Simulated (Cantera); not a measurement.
A freely propagating, adiabatic, planar premixed flame of CH₃OH : O₂ : N₂ : H₂O = 1 : 1.25 : 4.7 : 2 (molar parts), unburnt at 400 K and 1130 Torr; multicomponent transport, grid criteria slope 0.08 and curve 0.16, no radiation.

Cantera simulation using GRI-Mech 3.0 (53 species, 325 reactions); the numbers are that mechanism's predictions, not measurements. GRI-Mech 3.0 was tuned for natural gas; its chemistry of methanol as a main component is partial and can be far from experiment. Burning velocities carry a grid error of a few per cent, more on coarse grids.

x: mole fraction of selected species; z is measured from the peak of heat release.

| z (mm) | T (K) | u (m/s) | x CH₃OH | x O₂ | x H₂O | x O | x CH₂O | x H₂O₂ |
|---|---|---|---|---|---|---|---|---|
| -1.01 | 400 | 0.380 | 0.111 | 0.139 | 0.223 | <1e-8 | 2.68e-7 | ___ |
| -0.677 | 403 | 0.384 | 0.111 | 0.139 | 0.222 | <1e-8 | 4.54e-6 | ___ |
| -0.507 | 416 | 0.398 | 0.110 | 0.137 | 0.223 | <1e-8 | 3.20e-5 | ___ |
| -0.338 | 494 | 0.478 | 0.106 | 0.131 | 0.230 | <1e-8 | 0.000333 | ___ |
| -0.169 | 828 | 0.827 | 0.0799 | 0.103 | 0.267 | <1e-8 | 0.00277 | ___ |
| -0.0846 | 1139 | 1.17 | 0.0456 | 0.0733 | 0.304 | 6.64e-7 | 0.00607 | ___ |
| 0 | 1475 | 1.55 | 0.00540 | 0.0383 | 0.348 | 0.000132 | 0.00393 | ___ |
| 0.0846 | 1615 | 1.69 | 1.84e-5 | 0.0180 | 0.368 | 0.000661 | 4.26e-5 | ___ |
| 0.169 | 1681 | 1.75 | 1.19e-7 | 0.00887 | 0.374 | 0.000710 | 7.29e-7 | ___ |
| 0.338 | 1749 | 1.81 | <1e-8 | 0.00350 | 0.376 | 0.000481 | 1.06e-8 | ___ |
| 0.677 | 1802 | 1.86 | <1e-8 | 0.00140 | 0.379 | 0.000218 | <1e-8 | ___ |
| 1.35 | 1836 | 1.89 | <1e-8 | 0.000481 | 0.381 | 7.26e-5 | <1e-8 | ___ |
| 2.71 | 1852 | 1.90 | <1e-8 | 0.000135 | 0.383 | 1.96e-5 | <1e-8 | ___ |

### Question
Fill in the missing entries.

### Answer

- -1.01, x H₂O₂: 3.50e-7
- -0.677, x H₂O₂: 3.99e-6
- -0.507, x H₂O₂: 1.98e-5
- -0.338, x H₂O₂: 0.000127
- -0.169, x H₂O₂: 0.000651
- -0.0846, x H₂O₂: 0.00103
- 0, x H₂O₂: 0.000163
- 0.0846, x H₂O₂: 1.26e-6
- 0.169, x H₂O₂: 1.03e-6
- 0.338, x H₂O₂: 6.39e-7
- 0.677, x H₂O₂: 3.21e-7
- 1.35, x H₂O₂: 1.36e-7
- 2.71, x H₂O₂: 4.68e-8
